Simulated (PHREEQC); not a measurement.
# Acid mine or pickling water: an equilibrium model

A made-up water analysis in mg/kgw, 48 °C, pH 3.22, pe 12.2: Na 325; K 9.01; Ca 444; Mg 7.6; Cl 294; S(6) as SO4 3040; Zn 2.07; Fe(3) 27.9; Li 7.87; O(0) (dissolved oxygen) 0.16.

Valence states are taken as typed.

Model: ion-association model, phreeqc.dat, run in PHREEQC.

Give the saturation index SI = log(IAP/K) of Halite (NaCl), Hematite (Fe2O3), Jarosite-K (KFe3(SO4)2(OH)6), Gypsum (CaSO4:2H2O), Goethite (FeOOH), before anything precipitates. Which could form?

Halite -5.75; Hematite +13.10; Jarosite-K +4.57; Gypsum -0.01; Goethite +5.49. Supersaturated: Hematite, Jarosite-K, Goethite. (pH 3.22.)

Away from 25 °C the constants follow the database's enthalpies or fits; those with neither stay at their 25 °C values.

A positive SI says that a solid can form, not how fast.
